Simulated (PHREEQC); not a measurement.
PHREEQC input (ion-association model, wateq4f.dat):

```
SOLUTION 1
  temp 25
  units mmol/kgw
  pH 7 charge
  S(6) 11
  Ag 22
  B 0.19
  F 0.76
END
```

Output (species under 1e-08 mol/kgw left out):

```
Initial solution 1.

-----------------------------Solution composition------------------------------

	Elements           Molality       Moles

	Ag                2.200e-02   2.200e-02
	B                 1.900e-04   1.900e-04
	F                 7.600e-04   7.600e-04
	S(6)              1.100e-02   1.100e-02

----------------------------Description of solution----------------------------

                                       pH  =   3.491      Charge balance
                                       pe  =   4.000
                        Activity of water  =   0.999
                 Ionic strength (mol/kgw)  =   2.944e-02
                       Mass of water (kg)  =   1.000e+00
                 Total alkalinity (eq/kg)  =  -7.600e-04
                       Temperature (°C)  =  25.00
                  Electrical balance (eq)  =   2.217e-13
 Percent error, 100*(Cat-|An|)/(Cat+|An|)  =   0.00
                               Iterations  =   7
                                  Total H  = 1.110138e+02
                                  Total O  = 5.555079e+01

----------------------------Distribution of species----------------------------

                                               Log       Log       Log    mole V
   Species          Molality    Activity  Molality  Activity     Gamma  cm³/mol

   H+              3.690e-04   3.228e-04    -3.433    -3.491    -0.058      0.00
   H2O             5.551e+01   9.994e-01     1.744    -0.000     0.000     18.07
Ag            2.200e-02
   Ag+             2.011e-02   1.711e-02    -1.696    -1.767    -0.070     (0)
   AgSO4-          1.868e-03   1.589e-03    -2.729    -2.799    -0.070     (0)
   AgF             1.731e-05   1.743e-05    -4.762    -4.759     0.003     (0)
B             1.900e-04
   H3BO3           1.892e-04   1.905e-04    -3.723    -3.720     0.003     (0)
   BF2(OH)2-       6.188e-07   5.186e-07    -6.208    -6.285    -0.077     (0)
   BF3OH-          9.743e-08   8.165e-08    -7.011    -7.088    -0.077     (0)
   BF4-            5.699e-08   4.776e-08    -7.244    -7.321    -0.077     (0)
   BF(OH)3-        4.022e-08   3.371e-08    -7.396    -7.472    -0.077     (0)
F             7.600e-04
   F-              5.260e-04   4.445e-04    -3.279    -3.352    -0.073     (0)
   HF              2.138e-04   2.152e-04    -3.670    -3.667     0.003     (0)
   AgF             1.731e-05   1.743e-05    -4.762    -4.759     0.003     (0)
   BF2(OH)2-       6.188e-07   5.186e-07    -6.208    -6.285    -0.077     (0)
   HF2-            4.344e-07   3.671e-07    -6.362    -6.435    -0.073     (0)
   H2F2            1.199e-07   1.207e-07    -6.921    -6.918     0.003     (0)
   BF3OH-          9.743e-08   8.165e-08    -7.011    -7.088    -0.077     (0)
   BF4-            5.699e-08   4.776e-08    -7.244    -7.321    -0.077     (0)
   BF(OH)3-        4.022e-08   3.371e-08    -7.396    -7.472    -0.077     (0)
S(6)          1.100e-02
   SO4-2           8.956e-03   4.763e-03    -2.048    -2.322    -0.274     (0)
   AgSO4-          1.868e-03   1.589e-03    -2.729    -2.799    -0.070     (0)
   HSO4-           1.756e-04   1.495e-04    -3.756    -3.825    -0.070     (0)

------------------------------Saturation indices-------------------------------

  Phase               SI** log IAP   log K(298 K,   1 atm)

  Ag2O             -9.13      3.45   12.58  Ag2O
  AgF:4H2O         -5.67     -5.12    0.55  AgF:4H2O
  AgMetal           7.74     -5.77  -13.51  Ag
  H2(g)           -14.98    -18.13   -3.15  H2
  H2O(g)           -1.51     -0.00    1.51  H2O
  O2(g)           -53.22    -56.12   -2.89  O2

**For a gas, SI = log10(fugacity). Fugacity = pressure * phi / 1 atm.
  For ideal gases, phi = 1.
```

No solid was allowed to form. Species that the database lacks are ignored. Real BF4- forms and hydrolyses slowly; the run takes it at equilibrium. Rows of some solids may be left out of the saturation table. The pe isn't typed and stays at its default of 4, so the indices of metals, sulfur and redox gases mean little.
